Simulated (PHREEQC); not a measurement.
Part of a PHREEQC output (ion-association model, phreeqc.dat) (species under 1e-09 mol/kgw left out):

```
Initial solution 1.

-----------------------------Solution composition------------------------------

	Elements           Molality       Moles

	F                 2.060e-02   2.060e-02
	N(-3)             8.100e-03   8.100e-03
	Si                2.200e-03   2.200e-03

----------------------------Description of solution----------------------------

                                       pH  =   3.268      Charge balance
                                       pe  =   4.000
    Specific Conductance (µS/cm,  25°C)  = 968
                        Density (g/cm³)  =   0.99737
                               Volume (L)  =   1.00324
                        Activity of water  =   1.000
                 Ionic strength (mol/kgw)  =   1.089e-02
                       Mass of water (kg)  =   1.000e+00
                 Total alkalinity (eq/kg)  =  -1.250e-02
                       Temperature (°C)  =  25.00
                  Electrical balance (eq)  =  -2.159e-13
 Percent error, 100*(Cat-|An|)/(Cat+|An|)  =  -0.00
                               Iterations  =   7
                                  Total H  = 1.110486e+02
                                  Total O  = 5.550623e+01

----------------------------Distribution of species----------------------------

                                               Log       Log       Log    mole V
   Species          Molality    Activity  Molality  Activity     Gamma  cm³/mol

   H+              5.921e-04   5.392e-04    -3.228    -3.268    -0.041      0.00
   H2O             5.551e+01   9.997e-01     1.744    -0.000     0.000     18.07
F             2.060e-02
   F-              4.249e-03   3.809e-03    -2.372    -2.419    -0.048     -1.25
   HF              3.072e-03   3.080e-03    -2.513    -2.511     0.001     12.50
   SiF6-2          2.196e-03   1.445e-03    -2.658    -2.840    -0.182     42.85
   HF2-            5.011e-05   4.502e-05    -4.300    -4.347    -0.047     22.13
N(-3)         8.100e-03
   NH4+            8.100e-03   7.235e-03    -2.092    -2.141    -0.049     18.02
   NH3             7.628e-09   7.647e-09    -8.118    -8.117     0.001     24.42
Si            2.200e-03
   SiF6-2          2.196e-03   1.445e-03    -2.658    -2.840    -0.182     42.85
   H4SiO4          3.685e-06   3.694e-06    -5.434    -5.432     0.001     52.08

------------------------------Saturation indices-------------------------------

  Phase               SI** log IAP   log K(298 K,   1 atm)

  Chalcedony       -1.88     -5.43   -3.55  SiO2
  H2(g)           -14.59    -17.69   -3.10  H2
  H2O(g)           -1.50     -0.00    1.50  H2O
  NH3(g)           -9.91     -8.12    1.80  NH3
  O2(g)           -54.11    -57.01   -2.89  O2
  Quartz           -1.45     -5.43   -3.98  SiO2
  SiO2(a)          -2.72     -5.43   -2.71  SiO2

**For a gas, SI = log10(fugacity). Fugacity = pressure * phi / 1 atm.
  For ideal gases, phi = 1.
```

Task: What share of the F does its main species hold, and what mean charge does dissolved F carry?

Result: SiF6-2 holds 64 % of the F; over all its species the charge per F is -0.42.

This is a speciation only: nothing precipitates in the calculation. SiF6-2 is the database's only silicon fluoride. Rows of some solids may be left out of the saturation table. The pe isn't typed and stays at its default of 4, so the indices of metals, sulfur and redox gases mean little. The printed conductance leaves out ions that have no diffusion coefficient in the database.
